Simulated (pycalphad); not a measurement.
**Phase fractions of Al-13.04Zr-0.43Si (at.%)**

Computed with pycalphad from the COST 507 light-alloy database (1999), at 1 atm. The database dates from 1999; later assessments differ in places, in temperatures and in the compounds included. The system is extrapolated from its subsystems; higher-order compounds may be missing. Phase fractions are per mole of atoms. Diffusion is slow at the low end, where real alloys seldom reach equilibrium.

```json
[
 {"T (K)": "1850", "liquid": "1.000", "AL3ZR": "-", "fcc": "-", "SIZR": "-"},
 {"T (K)": "1800", "liquid": "0.990", "AL3ZR": "0.010", "fcc": "-", "SIZR": "-"},
 {"T (K)": "1750", "liquid": "0.804", "AL3ZR": "0.196", "fcc": "-", "SIZR": "-"},
 {"T (K)": "1700", "liquid": "0.702", "AL3ZR": "0.298", "fcc": "-", "SIZR": "-"},
 {"T (K)": "1650", "liquid": "0.638", "AL3ZR": "0.362", "fcc": "-", "SIZR": "-"},
 {"T (K)": "1600", "liquid": "0.595", "AL3ZR": "0.405", "fcc": "-", "SIZR": "-"},
 {"T (K)": "1550", "liquid": "0.564", "AL3ZR": "0.436", "fcc": "-", "SIZR": "-"},
 {"T (K)": "1500", "liquid": "0.542", "AL3ZR": "0.458", "fcc": "-", "SIZR": "-"},
 {"T (K)": "1450", "liquid": "0.525", "AL3ZR": "0.475", "fcc": "-", "SIZR": "-"},
 {"T (K)": "1400", "liquid": "0.513", "AL3ZR": "0.487", "fcc": "-", "SIZR": "-"},
 {"T (K)": "1350", "liquid": "0.503", "AL3ZR": "0.497", "fcc": "-", "SIZR": "-"},
 {"T (K)": "1300", "liquid": "0.496", "AL3ZR": "0.504", "fcc": "-", "SIZR": "-"},
 {"T (K)": "1250", "liquid": "0.491", "AL3ZR": "0.509", "fcc": "-", "SIZR": "-"},
 {"T (K)": "1200", "liquid": "0.487", "AL3ZR": "0.513", "fcc": "-", "SIZR": "-"},
 {"T (K)": "1150", "liquid": "0.484", "AL3ZR": "0.516", "fcc": "-", "SIZR": "-"},
 {"T (K)": "1100", "liquid": "0.482", "AL3ZR": "0.518", "fcc": "-", "SIZR": "-"},
 {"T (K)": "1050", "liquid": "?", "AL3ZR": "?", "fcc": "-", "SIZR": "-"},
 {"T (K)": "1000", "liquid": "0.480", "AL3ZR": "0.520", "fcc": "-", "SIZR": "-"},
 {"T (K)": "950", "liquid": "0.479", "AL3ZR": "0.521", "fcc": "-", "SIZR": "-"},
 {"T (K)": "900", "liquid": "-", "AL3ZR": "0.506", "fcc": "0.487", "SIZR": "0.007"},
 {"T (K)": "850", "liquid": "-", "AL3ZR": "0.505", "fcc": "0.487", "SIZR": "0.008"},
 {"T (K)": "800", "liquid": "-", "AL3ZR": "0.505", "fcc": "0.487", "SIZR": "0.008"},
 {"T (K)": "750", "liquid": "-", "AL3ZR": "0.505", "fcc": "0.487", "SIZR": "0.008"},
 {"T (K)": "700", "liquid": "-", "AL3ZR": "0.505", "fcc": "0.487", "SIZR": "0.008"},
 {"T (K)": "650", "liquid": "-", "AL3ZR": "0.504", "fcc": "0.487", "SIZR": "0.009"},
 {"T (K)": "600", "liquid": "-", "AL3ZR": "0.504", "fcc": "0.487", "SIZR": "0.009"},
 {"T (K)": "550", "liquid": "-", "AL3ZR": "0.504", "fcc": "0.487", "SIZR": "0.009"},
 {"T (K)": "500", "liquid": "-", "AL3ZR": "0.504", "fcc": "0.487", "SIZR": "0.009"}
]
```

### Question
Some entries are withheld; supply them.

### Answer

- 1050, liquid: 0.481
- 1050, AL3ZR: 0.519

Database names, with the compositions (at.%) that they take in these runs: AL3ZR: Al 75 Zr 25; SIZR: Zr 50 Si 50.
